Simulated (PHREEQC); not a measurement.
PHREEQC input (ion-association model, phreeqc.dat):

```
SOLUTION 1
  temp 25
  units mmol/kgw
  pH 7 charge
END
USE solution 1
INCREMENTAL_REACTIONS true
KINETICS 1
  Quartz
    -formula SiO2
    -m0 0.49
    -parms 84 1
  -steps 3000 1750 2790 4360 7000 11100 17500 27900 43600 70000 111000 175000 279000 436000 700000 1.11e+06
  -cvode true
EQUILIBRIUM_PHASES 1
  O2(g) -0.68 10
SELECTED_OUTPUT 1
  -reset false
  -pH true
  -pe true
  -ionic_strength true
  -water true
  -kinetic_reactants Quartz
  -totals Si
  -molalities H+ H4SiO4 OH- O2 H3SiO4- H2SiO4-2
  -saturation_indices Quartz
PRINT
  -reset false
END
```

Selected output (columns that matter, 16 of 16 rows; time (s) added in front):

```
time (s)	pH	mu	Si	m_H+	m_H4SiO4	m_OH-	si_Quartz	dk_Quartz
3000	6.9974	1.0064e-07	2.5091e-09	1.0065e-07	2.5054e-09	1.0064e-07	-4.6207	-2.5091e-09
4750	6.9974	1.0065e-07	3.9727e-09	1.0065e-07	3.9669e-09	1.0064e-07	-4.4211	-1.4636e-09
7540	6.9974	1.0065e-07	6.3061e-09	1.0065e-07	6.2969e-09	1.0064e-07	-4.2205	-2.3334e-09
11900	6.9973	1.0065e-07	9.9524e-09	1.0065e-07	9.9379e-09	1.0064e-07	-4.0223	-3.6463e-09
18900	6.9973	1.0065e-07	1.5806e-08	1.0065e-07	1.5783e-08	1.0063e-07	-3.8214	-5.8538e-09
30000	6.9973	1.0066e-07	2.5088e-08	1.0066e-07	2.5051e-08	1.0062e-07	-3.6208	-9.2816e-09
47500	6.9973	1.0067e-07	3.9719e-08	1.0067e-07	3.966e-08	1.0061e-07	-3.4212	-1.4631e-08
75400	6.9972	1.0069e-07	6.3039e-08	1.0069e-07	6.2946e-08	1.006e-07	-3.2206	-2.332e-08
119000	6.9971	1.0072e-07	9.9468e-08	1.0072e-07	9.9322e-08	1.0057e-07	-3.0225	-3.6429e-08
189000	6.9969	1.0076e-07	1.5792e-07	1.0076e-07	1.5769e-07	1.0053e-07	-2.8218	-5.8452e-08
300000	6.9966	1.0083e-07	2.5052e-07	1.0083e-07	2.5015e-07	1.0046e-07	-2.6214	-9.2598e-08
475000	6.9961	1.0093e-07	3.9632e-07	1.0093e-07	3.9574e-07	1.0035e-07	-2.4222	-1.458e-07
754000	6.9954	1.011e-07	6.2832e-07	1.011e-07	6.2741e-07	1.0019e-07	-2.222	-2.3201e-07
1.19e+06	6.9943	1.0136e-07	9.8984e-07	1.0137e-07	9.8841e-07	9.9927e-08	-2.0247	-3.6152e-07
1.89e+06	6.9925	1.0178e-07	1.5677e-06	1.0178e-07	1.5654e-06	9.9515e-08	-1.825	-5.7786e-07
3e+06	6.9897	1.0244e-07	2.4775e-06	1.0244e-07	2.4739e-06	9.8878e-08	-1.6262	-9.0975e-07
```
